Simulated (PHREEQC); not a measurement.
PHREEQC input (ion-association model, phreeqc.dat):

```
SOLUTION 1
  temp 25
  units mol/kgw
  pH 7 charge
  B 0.0094
  F 0.0376
  Cu(2) 0.0047
  N(5) 0.0006
  S(6) 0.12
  Na 0.24
END
```

Output (species under 1e-12 mol/kgw left out):

```
Initial solution 1.

-----------------------------Solution composition------------------------------

	Elements           Molality       Moles

	B                 9.400e-03   9.400e-03
	Cu(2)             4.700e-03   4.700e-03
	F                 3.760e-02   3.760e-02
	N(5)              6.000e-04   6.000e-04
	Na                2.400e-01   2.400e-01
	S(6)              1.200e-01   1.200e-01

----------------------------Description of solution----------------------------

                                       pH  =   3.106      Charge balance
                                       pe  =   4.000
    Specific Conductance (µS/cm,  25°C)  = 17470
                        Density (g/cm³)  =   1.01331
                               Volume (L)  =   1.00492
                        Activity of water  =   0.994
                 Ionic strength (mol/kgw)  =   3.133e-01
                       Mass of water (kg)  =   1.000e+00
                 Total alkalinity (eq/kg)  =  -2.880e-02
                       Temperature (°C)  =  25.00
                  Electrical balance (eq)  =   1.169e-14
 Percent error, 100*(Cat-|An|)/(Cat+|An|)  =   0.00
                               Iterations  =  12
                                  Total H  = 1.110240e+02
                                  Total O  = 5.599352e+01

----------------------------Distribution of species----------------------------

                                               Log       Log       Log    mole V
   Species          Molality    Activity  Molality  Activity     Gamma  cm³/mol

   H+              1.004e-03   7.837e-04    -2.998    -3.106    -0.108      0.00
   OH-             1.915e-11   1.284e-11   -10.718   -10.892    -0.174     -3.27
   H2O             5.551e+01   9.940e-01     1.744    -0.003     0.000     18.07
B             9.400e-03
   BF4-            6.864e-03   5.029e-03    -2.163    -2.299    -0.135     (0)
   H3BO3           1.284e-03   1.380e-03    -2.892    -2.860     0.031     39.23
   BF3OH-          8.550e-04   6.264e-04    -3.068    -3.203    -0.135     (0)
   BF2(OH)2-       3.957e-04   2.899e-04    -3.403    -3.538    -0.135     (0)
   BF(OH)3-        1.874e-06   1.373e-06    -5.727    -5.862    -0.135     (0)
   H2BO3-          1.383e-09   1.013e-09    -8.859    -8.994    -0.135     (0)
Cu(2)         4.700e-03
   CuSO4           2.560e-03   2.752e-03    -2.592    -2.560     0.031     13.09
   Cu+2            2.102e-03   6.023e-04    -2.677    -3.220    -0.543    -25.61
   CuF+            3.739e-05   2.739e-05    -4.427    -4.562    -0.135     (0)
   CuOH+           1.116e-08   7.639e-09    -7.952    -8.117    -0.164     (0)
   Cu2(OH)2+2      8.861e-11   2.553e-11   -10.053   -10.593    -0.540     (0)
   Cu(OH)2         1.883e-11   2.024e-11   -10.725   -10.694     0.031     (0)
F             3.760e-02
   BF4-            6.864e-03   5.029e-03    -2.163    -2.299    -0.135     (0)
   F-              3.729e-03   2.500e-03    -2.428    -2.602    -0.174     -0.82
   HF              2.733e-03   2.938e-03    -2.563    -2.532     0.031     12.50
   BF3OH-          8.550e-04   6.264e-04    -3.068    -3.203    -0.135     (0)
   BF2(OH)2-       3.957e-04   2.899e-04    -3.403    -3.538    -0.135     (0)
   NaF             2.100e-04   2.257e-04    -3.678    -3.646     0.031      7.26
   HF2-            3.845e-05   2.817e-05    -4.415    -4.550    -0.135     22.56
   CuF+            3.739e-05   2.739e-05    -4.427    -4.562    -0.135     (0)
   BF(OH)3-        1.874e-06   1.373e-06    -5.727    -5.862    -0.135     (0)
N(5)          6.000e-04
   NO3-            6.000e-04   3.928e-04    -3.222    -3.406    -0.184     30.01
Na            2.400e-01
   Na+             2.153e-01   1.569e-01    -0.667    -0.804    -0.137     -0.80
   NaSO4-          2.448e-02   1.760e-02    -1.611    -1.755    -0.143     18.64
   NaF             2.100e-04   2.257e-04    -3.678    -3.646     0.031      7.26
S(6)          1.200e-01
   SO4-2           9.064e-02   2.238e-02    -1.043    -1.650    -0.607     16.50
   NaSO4-          2.448e-02   1.760e-02    -1.611    -1.755    -0.143     18.64
   CuSO4           2.560e-03   2.752e-03    -2.592    -2.560     0.031     13.09
   HSO4-           2.327e-03   1.705e-03    -2.633    -2.768    -0.135     40.75

------------------------------Saturation indices-------------------------------

  Phase               SI** log IAP   log K(298 K,   1 atm)

  H2(g)           -14.26    -17.36   -3.10  H2
  H2O(g)           -1.51     -0.00    1.50  H2O
  O2(g)           -54.77    -57.66   -2.89  O2

**For a gas, SI = log10(fugacity). Fugacity = pressure * phi / 1 atm.
  For ideal gases, phi = 1.
```

This is a speciation only: nothing precipitates in the calculation. Species that the database lacks are ignored. Real BF4- forms and hydrolyses slowly; the run takes it at equilibrium. Rows of some solids may be left out of the saturation table. The pe isn't typed and stays at its default of 4, so the indices of metals, sulfur and redox gases mean little.
